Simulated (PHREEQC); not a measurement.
Synthetic water in mg/kgw, 20 °C, pH 7.32, pe 9.7:

```tsv
constituent	mg/kgw
Na	213
K	0.00692
Ca	134
Mg	121
Cl	491
S(6) as SO4	239
Alkalinity as HCO3	399
Zn	0.303
Ba	1.67
B	0.346
Cu(2)	4.79
```

Na is adjusted to close the charge balance.
Valence states are taken as typed.

Model: ion-association model, wateq4f.dat, run in PHREEQC.

Precipitation was switched off in this run.

### Question
Predict the ionic strength.

### Answer
ionic strength 0.0325 mol/kgw.

### Question
In which forms is Ba present?

### Answer
Ba+2 79 %, BaSO4 19 %, BaHCO3+ 2.1 % of the Ba.

The solution is supersaturated, for example in Malachite, Barite, so a real one may precipitate; this is no full list. Complexes and solids missing from the database can't appear. The database's constant for dissolved Cu(OH)2 is higher than later reviews accept. The database's zinc carbonate complexes are estimates, stronger than later reviews accept.
